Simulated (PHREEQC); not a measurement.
PHREEQC input (ion-association model, phreeqc.dat):

```
SOLUTION 1
  temp 37
  units mmol/kgw
  pH 7 charge
  Cl 1.76
  Cu(2) 0.84
  K 0.08
END
```

Output (species under 1e-08 mol/kgw left out):

```
Initial solution 1.

-----------------------------Solution composition------------------------------

	Elements           Molality       Moles

	Cl                1.760e-03   1.760e-03
	Cu(2)             8.400e-04   8.400e-04
	K                 8.000e-05   8.000e-05

----------------------------Description of solution----------------------------

                                       pH  =   5.226      Charge balance
                                       pe  =   4.000
    Specific Conductance (µS/cm,  37°C)  = 284
                        Density (g/cm³)  =   0.99343
                               Volume (L)  =   1.00673
                        Activity of water  =   1.000
                 Ionic strength (mol/kgw)  =   2.585e-03
                       Mass of water (kg)  =   1.000e+00
                 Total alkalinity (eq/kg)  =   9.317e-14
                       Temperature (°C)  =  37.00
                  Electrical balance (eq)  =   1.544e-13
 Percent error, 100*(Cat-|An|)/(Cat+|An|)  =   0.00
                               Iterations  =   9
                                  Total H  = 1.110124e+02
                                  Total O  = 5.550622e+01

----------------------------Distribution of species----------------------------

                                               Log       Log       Log    mole V
   Species          Molality    Activity  Molality  Activity     Gamma  cm³/mol

   H+              6.273e-06   5.949e-06    -5.203    -5.226    -0.023      0.00
   H2O             5.551e+01   1.000e+00     1.744    -0.000     0.000     18.14
Cl            1.760e-03
   Cl-             1.754e-03   1.657e-03    -2.756    -2.781    -0.025     18.29
   CuCl+           5.513e-06   5.207e-06    -5.259    -5.283    -0.025     -1.99
Cu(2)         8.400e-04
   Cu+2            8.286e-04   6.638e-04    -3.082    -3.178    -0.096    -26.73
   CuCl+           5.513e-06   5.207e-06    -5.259    -5.283    -0.025     -1.99
   Cu2(OH)2+2      2.152e-06   1.712e-06    -5.667    -5.766    -0.099     (0)
   CuOH+           1.181e-06   1.116e-06    -5.928    -5.952    -0.025     (0)
   Cu(OH)2         3.916e-07   3.918e-07    -6.407    -6.407     0.000     (0)
K             8.000e-05
   K+              8.000e-05   7.553e-05    -4.097    -4.122    -0.025      9.35

------------------------------Saturation indices-------------------------------

  Phase               SI** log IAP   log K(310 K,   1 atm)

  H2(g)           -18.53    -21.65   -3.12  H2
  H2O(g)           -1.21     -0.00    1.21  H2O
  O2(g)           -42.39    -45.36   -2.97  O2
  Sylvite          -7.86     -6.90    0.96  KCl

**For a gas, SI = log10(fugacity). Fugacity = pressure * phi / 1 atm.
  For ideal gases, phi = 1.
```

This is a speciation only: nothing precipitates in the calculation. Species that the database lacks are ignored. At this temperature some constants are extrapolated from 25 °C, and those without enthalpy data are left unchanged. Rows of some solids may be left out of the saturation table. The pe isn't typed and stays at its default of 4, so the indices of metals, sulfur and redox gases mean little. Solids whose constants lack an enthalpy keep their 25 °C log K in the table.
